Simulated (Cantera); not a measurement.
**Dilute partial oxidation**

A perfectly stirred reactor is fed with 0.988 % C2H6, 0.257 % O2, 98.8 % N2, equivalence ratio 13, at 7500 Torr; it is held at 1448 K, and followed from long to short residence time.

Model: GRI-Mech 3.0 (53 species, 325 reactions), integrated in Cantera. GRI-Mech 3.0 stops at C3 and has no aromatics, soot or wall deposition, so with more carbon than oxygen in the feed, carbon stays in small species such as C2H2 where larger ones or solid carbon would form.

| τ (s) | x C2H6 | x O2 | x CO2 | x CO | x N2O |
|---|---|---|---|---|---|
| 12 | 3.20e-6 | 5.41e-6 | 0.000152 | 0.00323 | 3.83e-11 |
| 2.4 | 1.04e-5 | 2.32e-5 | 0.000175 | 0.00287 | 1.73e-10 |
| 0.47 | 3.31e-5 | 7.06e-5 | 0.000156 | 0.00278 | 6.49e-10 |
| 0.093 | 9.00e-5 | 0.000156 | 0.000123 | 0.00275 | 1.86e-9 |
| 0.018 | 0.000238 | 0.000312 | 9.24e-5 | 0.00263 | 4.03e-9 |
| 0.0036 | 0.000647 | 0.000599 | 6.76e-5 | 0.00229 | 6.24e-9 |
| 0.00072 | 0.00188 | 0.00116 | 3.91e-5 | 0.00148 | 6.52e-9 |
| 0.00014 | 0.00532 | 0.00211 | 6.46e-6 | 0.000312 | 2.81e-9 |
x: mole fraction; the columns are a selection and need not sum to one.
